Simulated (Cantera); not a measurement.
An isothermal, constant-pressure homogeneous reactor starts with C2H4 : O2 : N2 = 0.0083 : 0.0024 : 1 (molar parts), equivalence ratio 10, at 1350 K and 3.36 atm.

Detailed kinetics in Cantera: GRI-Mech 3.0 (53 species, 325 reactions). GRI-Mech 3.0 was tuned for natural gas; its chemistry of ethylene as a main component is partial and can be far from experiment. GRI-Mech 3.0 stops at C3 and has no aromatics, soot or wall deposition, so with more carbon than oxygen in the feed, carbon stays in small species such as C2H2 where larger ones or solid carbon would form.

x: mole fraction; the columns are a selection and need not sum to one.

```json
[
 {"t (s)": "0.000900", "x C2H4": "?", "x O2": "0.000998", "x C2H": "6.40e-9", "x CO": "0.00172", "x H2O": "0.000595", "x CH4": "0.000365"},
 {"t (s)": "0.00210", "x C2H4": "?", "x O2": "0.000571", "x C2H": "3.02e-9", "x CO": "0.00241", "x H2O": "0.000810", "x CH4": "0.000523"},
 {"t (s)": "0.00490", "x C2H4": "?", "x O2": "0.000307", "x C2H": "1.52e-9", "x CO": "0.00286", "x H2O": "0.000944", "x CH4": "0.000663"},
 {"t (s)": "0.0114", "x C2H4": "?", "x O2": "0.000158", "x C2H": "8.34e-10", "x CO": "0.00313", "x H2O": "0.00102", "x CH4": "0.000772"},
 {"t (s)": "0.0266", "x C2H4": "?", "x O2": "7.83e-5", "x C2H": "4.70e-10", "x CO": "0.00328", "x H2O": "0.00106", "x CH4": "0.000841"},
 {"t (s)": "0.0621", "x C2H4": "?", "x O2": "3.67e-5", "x C2H": "2.61e-10", "x CO": "0.00335", "x H2O": "0.00108", "x CH4": "0.000877"},
 {"t (s)": "0.145", "x C2H4": "?", "x O2": "1.55e-5", "x C2H": "1.44e-10", "x CO": "0.00338", "x H2O": "0.00109", "x CH4": "0.000895"},
 {"t (s)": "0.338", "x C2H4": "?", "x O2": "5.32e-6", "x C2H": "8.65e-11", "x CO": "0.00340", "x H2O": "0.00109", "x CH4": "0.000903"},
 {"t (s)": "0.788", "x C2H4": "0.000214", "x O2": "1.04e-6", "x C2H": "6.44e-11", "x CO": "0.00340", "x H2O": "0.00109", "x CH4": "0.000907"},
 {"t (s)": "1.84", "x C2H4": "0.000211", "x O2": "4.20e-8", "x C2H": "5.97e-11", "x CO": "0.00340", "x H2O": "0.00108", "x CH4": "0.000909"},
 {"t (s)": "4.29", "x C2H4": "0.000211", "x O2": "2.77e-11", "x C2H": "5.94e-11", "x CO": "0.00340", "x H2O": "0.00106", "x CH4": "0.000911"},
 {"t (s)": "10.0", "x C2H4": "0.000212", "x O2": "<1e-12", "x C2H": "5.91e-11", "x CO": "0.00339", "x H2O": "0.00103", "x CH4": "0.000915"}
]
```

Q: Some entries are withheld; supply them.

A: 
- 0.000900, x C2H4: 0.00500
- 0.00210, x C2H4: 0.00384
- 0.00490, x C2H4: 0.00279
- 0.0114, x C2H4: 0.00186
- 0.0266, x C2H4: 0.00112
- 0.0621, x C2H4: 0.000622
- 0.145, x C2H4: 0.000356
- 0.338, x C2H4: 0.000244
